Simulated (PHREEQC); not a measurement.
Part of a PHREEQC output (ion-association model, phreeqc.dat) (species under 1e-09 mol/kgw left out):

```
Initial solution 1.

-----------------------------Solution composition------------------------------

	Elements           Molality       Moles

	Cl                2.800e-01   2.800e-01
	K                 2.600e-02   2.600e-02
	S(6)              1.300e-02   1.300e-02

----------------------------Description of solution----------------------------

                                       pH  =   0.677      Charge balance
                                       pe  =   4.000
    Specific Conductance (µS/cm,  25°C)  = 89428
                        Density (g/cm³)  =   1.00355
                               Volume (L)  =   1.00889
                        Activity of water  =   0.990
                 Ionic strength (mol/kgw)  =   2.962e-01
                       Mass of water (kg)  =   1.000e+00
                 Total alkalinity (eq/kg)  =  -2.800e-01
                       Temperature (°C)  =  25.00
                  Electrical balance (eq)  =  -6.679e-17
 Percent error, 100*(Cat-|An|)/(Cat+|An|)  =  -0.00
                               Iterations  =   9
                                  Total H  = 1.112924e+02
                                  Total O  = 5.555822e+01

----------------------------Distribution of species----------------------------

                                               Log       Log       Log    mole V
   Species          Molality    Activity  Molality  Activity     Gamma  cm³/mol

   H+              2.687e-01   2.103e-01    -0.571    -0.677    -0.106      0.00
   H2O             5.551e+01   9.900e-01     1.744    -0.004     0.000     18.07
Cl            2.800e-01
   Cl-             2.800e-01   1.922e-01    -0.553    -0.716    -0.163     18.55
K             2.600e-02
   K+              2.593e-02   1.768e-02    -1.586    -1.752    -0.166      9.42
   KSO4-           6.987e-05   5.047e-05    -4.156    -4.297    -0.141     34.59
S(6)          1.300e-02
   HSO4-           1.132e-02   8.306e-03    -1.946    -2.081    -0.134     40.74
   SO4-2           1.610e-03   4.062e-04    -2.793    -3.391    -0.598     16.45
   KSO4-           6.987e-05   5.047e-05    -4.156    -4.297    -0.141     34.59

------------------------------Saturation indices-------------------------------

  Phase               SI** log IAP   log K(298 K,   1 atm)

  H2(g)            -9.40    -12.50   -3.10  H2
  H2O(g)           -1.51     -0.00    1.50  H2O
  O2(g)           -64.49    -67.38   -2.89  O2
  Sylvite          -3.37     -2.47    0.90  KCl

**For a gas, SI = log10(fugacity). Fugacity = pressure * phi / 1 atm.
  For ideal gases, phi = 1.
```

Task: What share of the S does its main species hold, and what mean charge does dissolved S carry?

Result: HSO4- holds 87 % of the S; over all its species the charge per S is -1.12.

This is a speciation only: nothing precipitates in the calculation. Complexes and solids missing from the database can't appear. Rows of some solids may be left out of the saturation table. The pe isn't typed and stays at its default of 4, so the indices of metals, sulfur and redox gases mean little.
